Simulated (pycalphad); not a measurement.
An equivalent pycalphad script:

```python
from pycalphad import Database, equilibrium, calculate, variables as v
import numpy as np
db = Database('COST507.tdb')
comps = ['SI', 'TI', 'VA']
phases = ['BCC_A2', 'DIAMOND_A4', 'HCP_A3', 'LIQUID', 'SI2TI', 'SI3TI5', 'SI4TI5', 'SITI', 'SITI3']
eq = equilibrium(db, comps, phases, {v.X('TI'): 0.387, v.T: np.arange(2600, 499, -40), v.P: 101325, v.N: 1}, output=['HM', 'SM'])
```

All values are pycalphad results on the COST 507 light-alloy database (1999) (1 atm), not direct measurements. The database dates from 1999; later assessments differ in places, in temperatures and in the compounds included. Amounts are mole fractions of atoms. Kinetics are ignored, which matters at the lower temperatures.

Results at three of the temperatures:

```
T = 2240.00 K, P = 101325 Pa, N = 1 mol of atoms
G = -192068 J/mol, H = 36185 J/mol, S = 101.90 J/(mol K)  (SER reference)
chemical potentials (J/mol): Si -150458, Ti -257978
phase             fraction      x(Si)      x(Ti)
LIQUID              1.0000     0.6130     0.3870
```

```
T = 2040.00 K, P = 101325 Pa, N = 1 mol of atoms
G = -172007 J/mol, H = 29268 J/mol, S = 98.66 J/(mol K)  (SER reference)
chemical potentials (J/mol): Si -130487, Ti -237773
phase             fraction      x(Si)      x(Ti)
LIQUID              1.0000     0.6130     0.3870
```

```
T = 600.00 K, P = 101325 Pa, N = 1 mol of atoms
G = -80000 J/mol, H = -57152 J/mol, S = 38.08 J/(mol K)  (SER reference)
chemical potentials (J/mol): Si -35676, Ti -150209
phase             fraction      x(Si)      x(Ti)
SI2TI               0.6780     0.6667     0.3333
SITI                0.3220     0.5000     0.5000
```

Changes of the phase set, refined by bisection:

```
T (°C)   phases above   phases below
------  -------------  -------------
1546.3         LIQUID  LIQUID + SITI
1474.2  LIQUID + SITI   SI2TI + SITI
```

Database names, with the compositions (at.%) that they take in these runs: SITI: Si 50 Ti 50; SI2TI: Si 67 Ti 33.
